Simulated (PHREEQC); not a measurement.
Part of a PHREEQC output (Pitzer model, pitzer.dat) (species under 1e-09 mol/kgw left out):

```
Initial solution 1.

-----------------------------Solution composition------------------------------

	Elements           Molality       Moles

	Br                2.700e+00   2.700e+00
	C(4)              4.000e-02   4.000e-02
	Na                2.740e+00   2.740e+00
	Si                1.500e-04   1.500e-04

----------------------------Description of solution----------------------------

                                       pH  =   7.488      Charge balance
                                       pe  =   4.000
    Specific Conductance (µS/cm,  25°C)  = 163142
                        Density (g/cm³)  =   1.19172
                               Volume (L)  =   1.07506
                        Activity of water  =   0.899
                 Ionic strength (mol/kgw)  =   2.741e+00
                       Mass of water (kg)  =   1.000e+00
                 Total alkalinity (eq/kg)  =   4.000e-02
                       Total CO2 (mol/kg)  =   4.000e-02
                       Temperature (°C)  =  25.00
                  Electrical balance (eq)  =   7.933e-11
 Percent error, 100*(Cat-|An|)/(Cat+|An|)  =   0.00
                               Iterations  =  16
                         Gamma iterations  =   5
                      Osmotic coefficient  =   1.08114
                         Density of water  =   0.99704
                                  Total H  = 1.110517e+02
                                  Total O  = 5.562617e+01

----------------------------Distribution of species----------------------------

                                                    MacInnes  MacInnes
                                MacInnes       Log       Log       Log    mole V
   Species          Molality    Activity  Molality  Activity     Gamma  cm³/mol

   OH-             7.508e-07   2.798e-07    -6.125    -6.553    -0.429      0.41
   H+              1.593e-08   3.252e-08    -7.798    -7.488     0.310      0.00
   H2O             5.551e+01   8.988e-01     1.744    -0.046     0.000     18.07
Br            2.700e+00
   Br-             2.700e+00   1.729e+00     0.431     0.238    -0.194     25.84
C(4)          4.000e-02
   HCO3-           3.871e-02   1.297e-02    -1.412    -1.887    -0.475     30.81
   CO2             6.467e-04   1.030e-03    -3.189    -2.987     0.202     34.43
   CO3-2           6.429e-04   1.827e-05    -3.192    -4.738    -1.546      3.92
Na            2.740e+00
   Na+             2.740e+00   2.626e+00     0.438     0.419    -0.018      0.40
Si            1.500e-04
   H4SiO4          1.469e-04   2.003e-04    -3.833    -3.698     0.135     52.08
   H3SiO4-         3.086e-06   9.085e-07    -5.511    -6.042    -0.531     29.51

------------------------------Saturation indices-------------------------------

  Phase               SI** log IAP   log K(298 K,   1 atm)

  Chalcedony       -0.06     -3.61   -3.55  SiO2
  CO2(g)           -1.52     -2.99   -1.47  CO2
  H2O(g)           -1.55     -0.05    1.50  H2O
  Nahcolite        -1.06    -11.81  -10.74  NaHCO3
  Natron           -3.54     -4.36   -0.82  Na2CO3:10H2O
  Quartz            0.37     -3.61   -3.98  SiO2
  SiO2(a)          -0.94     -3.61   -2.66  SiO2
  Trona            -4.42    -15.80  -11.38  Na3H(CO3)2:2H2O

**For a gas, SI = log10(fugacity). Fugacity = pressure * phi / 1 atm.
  For ideal gases, phi = 1.
```

Problem. What share of the Si does its main species hold, and what mean charge does dissolved Si carry?

Solution. H4SiO4 holds 98 % of the Si; over all its species the charge per Si is -0.02.

Precipitation was switched off in this run. Complexes and solids missing from the database can't appear. In brines, pH and single-ion activities rest on the MacInnes convention. Rows of some solids may be left out of the saturation table. The pe isn't typed and stays at its default of 4, so the indices of metals, sulfur and redox gases mean little.
